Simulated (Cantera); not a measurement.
What does this Cantera script print?

```python
import numpy as np
import cantera as ct

gas_names = """
    C CCL CCL2 CCL3 CCL4 CH CHCL CHCL3 CH2 CH2CL2 CH3 CH3CL CH4 C2 C2CL2 C2CL4 C2CL6 C2H C2HCL
    C2H2,acetylene C2H2,vinylidene C2H3,vinyl C2H4 C2H5 C2H6 C3 C3H3,propargyl C3H4,allene C3H4,propyne
    C3H4,cyclo- C3H5,allyl C3H6,propylene C3H6,cyclo- C3H7,n-propyl C3H7,i-propyl C3H8 C4 C4H2
    C4H4,1,3-cyclo- C4H6,butadiene C4H6,2-butyne C4H6,cyclo- C4H8,1-butene C4H8,cis2-buten
    C4H8,tr2-butene C4H8,isobutene C4H8,cyclo- C4H9,n-butyl C4H9,i-butyl C4H9,s-butyl C4H9,t-butyl
    C4H10,isobutane C4H10,n-butane C5 C5H6,1,3cyclo- C5H8,cyclo- C5H10,1-pentene C5H10,cyclo-
    C5H11,pentyl C5H11,t-pentyl C5H12,n-pentane C5H12,i-pentane CH3C(CH3)2CH3 C6H2 C6H5,phenyl C6H6
    C6H10,cyclo- C6H12,1-hexene C6H12,cyclo- C6H13,n-hexyl C7H7,benzyl C7H8 C7H14,1-heptene
    C7H15,n-heptyl C7H16,n-heptane C8H8,styrene C8H10,ethylbenz C8H16,1-octene C8H17,n-octyl
    C8H18,isooctane C8H18,n-octane C9H19,n-nonyl C10H8,naphthale C10H21,n-decyl C12H9,o-bipheny
    C12H10,bipheny CL CL2 H HCL H2 Si SiC SiC2 SiC4H12 SiCL SiCL2 SiCL3 SiCL4 SiH SiHCL3 SiH2 SiH2CL2
    SiH3 SiH3CL SiH4 Si2 Si2C Si3
""".split()
cond_names = """
    C(gr) C6H6(L) C7H8(L) C8H18(L),n-octa Si(cr) Si(L) SiC(b)
""".split()


def load(file, names, dense=False):
    # The tables refer to 1 bar. Condensed volumes are neglected.
    table = {s.name: s for s in ct.Species.list_from_file(file)}
    out = []
    for n in names:
        d = dict(table[n].input_data)
        d["thermo"] = dict(d["thermo"], **{"reference-pressure": 1e5})
        if dense:
            d["equation-of-state"] = {"model": "constant-volume", "density": "1e6 g/cm^3"}
        out.append(ct.Species.from_dict(d))
    return out


gas = ct.Solution(thermo="ideal-gas", species=load("nasa_gas.yaml", gas_names))
cond = {s.name: ct.Solution(thermo="fixed-stoichiometry", species=[s], name=s.name)
        for s in load("nasa_condensed.yaml", cond_names, dense=True)}
atoms = {
    '(CH3)2SiCl2': {'C': 2, 'H': 6, 'Si': 1, 'CL': 2},
    'H2': {'H': 2},
}
top_T = {'C(gr)': 4500, 'SiC(b)': 3050}  # K; cautious upper limits of use, not melting points


def equilibrate(T, P, feed):
    n = {}
    for name, mol in feed.items():
        for a, k in atoms[name].items():
            n[a] = n.get(a, 0.0) + k * mol
    gas.TPX = T, P, n
    mass = sum(n.values()) * gas.mean_molecular_weight
    gas.equilibrate("TP")
    valid = [c for c in cond.values() if c.min_temp <= T <= top_T.get(c.name, c.max_temp)]
    mix = ct.Mixture([(gas, mass / gas.mean_molecular_weight)] + [(c, 0.0) for c in valid])
    mix.T, mix.P = T, P
    mix.equilibrate("TP", solver="vcs", rtol=1e-11, max_steps=5000)
    return mix


results = []
feed = {'(CH3)2SiCl2': 1, 'H2': 130}  # mol
T = 2248.15  # K
P = 9200  # Pa
mix = equilibrate(T, P, feed)
results.append((T, P, feed, dict(zip(mix.species_names, mix.species_moles))))
x = sorted(zip(gas.X, gas.species_names), reverse=True)
print(f"T = {T:g} K  P = {P:g} Pa  gas = {mix.phase_moles(0):.4g} mol")
print("   x: " + "  ".join(f"{s} {v:.3e}" for v, s in x if v > 0.0001))
print("   condensed (mol): " + ("  ".join(f"{mix.phase(i).name} {mix.phase_moles(i):.4g}"
      for i in range(1, mix.n_phases) if mix.phase_moles(i) > 1e-12) or "none"))
```

Output:

```
T = 2248.15 K  P = 9200 Pa  gas = 135.8 mol
   x: H2 9.573e-01  H 2.372e-02  HCL 1.434e-02  C2H2,acetylene 3.174e-03  Si 7.839e-04  CL 2.572e-04
   condensed (mol): C(gr) 0.2627  SiC(b) 0.8359
```

These are equilibrium values from Cantera (NASA tables, ideal gas, pure condensed phases), not measurements of a reactor. The feed counts by its element totals alone. The tables' values for SiCl are old estimates; treat these amounts as uncertain. Gases not in the tables: Si2H6 and higher silanes.
